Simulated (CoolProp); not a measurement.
A single-stage vapour-compression cycle with the fluid: evaporating at 209.15 K (dew point), condensing at 248.15 K (bubble point), superheat 5 K, subcooling 0 K, compressor efficiency 0.75, no pressure losses. The same conditions are run with several fluids, on thermodynamics alone (safety and materials aside).

The numbers come from the reference Helmholtz-energy equation of state of each fluid (chlorine: Thol 2021; R115: Lemmon 2016; ammonia: Gao 2020; R143a: Lemmon and Jacobsen 2000; R507A: Lemmon 2003; R1234yf: Lemmon 2022) in CoolProp. Blends and air are pseudo-pure fits.

```tsv
fluid	cooling COP	pressure ratio	discharge temperature (K)	refrigerating effect (kJ/kg)	volumetric capacity (kJ/m³)
chlorine	(withheld)	6.81	386.8	269	234
R115	3.36	6.40	264.7	101	255
ammonia	3.22	(withheld)	404.0	1290	(withheld)
R143a	3.42	6.15	285.1	190	391
R507A	3.40	6.39	280.7	162	376
R1234yf	3.44	7.46	274.4	155	166
```

Q: What belongs in the gaps?

A: 
- chlorine, cooling COP: 3.28
- ammonia, pressure ratio: 9.07
- ammonia, volumetric capacity (kJ/m³): 208
